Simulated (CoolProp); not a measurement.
Model: reference Helmholtz-energy equation of state, Akasaka 2012, in CoolProp.

**Question.** Give the vapour pressure (kPa), liquid density (kg/m³), liquid cp (kJ/(kg K)), vapour Z of saturated CF3OCH3 (HFE-143m) at -1.05 °C.

**Answer.** 
```json
[
 {"T (°C)": "-1.05", "p (kPa)": "247", "liquid density (kg/m³)": "1170", "liquid cp (kJ/(kg K))": "1.39", "vapour Z": "0.910"}
]
```
